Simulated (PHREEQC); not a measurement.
Solution (25 °C): 1.2 mol H2SO4 and 0.001 mol KCl per kg of water. Closed to the air; pH follows from the charge balance.

Equilibrium calculation in PHREEQC: Pitzer model, pitzer.dat.

Each row changes one thing in this solution. This is a speciation only: nothing precipitates in the calculation.

```
case                                           pH  ionic strength (mol/kgw)  HSO4- (mol/kgw)  SO4-2 (mol/kgw)
------------------------------------------  -----  ------------------------  ---------------  ---------------
as made                                     -0.22                      1.78            0.910            0.290
diluted 2-fold with water                    0.20                     0.869            0.466            0.134
KCl replaced by BaCl2 at the same molality  -0.22                      1.78            0.910            0.290
0.99 mol/kgw NaCl added                     -0.39                      2.72            0.936            0.264
diluted 100-fold with water                  1.81                    0.0247          0.00566          0.00634
```

Some of these states are supersaturated (in Barite, for instance). In brines, pH and single-ion activities rest on the MacInnes convention.
